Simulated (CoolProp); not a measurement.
The fluid at 298.15 K and 0.0417 MPa is throttled through a valve to 0.0224 MPa with no heat exchange. The same conditions are run with several fluids, on thermodynamics alone (safety and materials aside).

Values from CoolProp's reference Helmholtz-energy equation of state of each fluid (diethyl ether: Thol 2014; n-perfluorobutane: Gao 2022; n-perfluoropentane: Gao 2022; R114: Platzer 1990; isobutane: Bücker 2006). The equations of Platzer and Polt are older, rougher fits.

| fluid | temperature change (K) | final density (kg/m³) |
|---|---|---|
| diethyl ether | … | … |
| n-perfluorobutane | … | 2.17 |
| n-perfluoropentane | -0.4 | … |
| R114 | -0.4 | … |
| isobutane | -0.4 | … |

Question: Some entries are withheld; supply them.

Answer: 
- diethyl ether, temperature change (K): -0.8
- diethyl ether, final density (kg/m³): 0.679
- n-perfluorobutane, temperature change (K): -0.3
- n-perfluoropentane, final density (kg/m³): 2.64
- R114, final density (kg/m³): 1.56
- isobutane, final density (kg/m³): 0.529
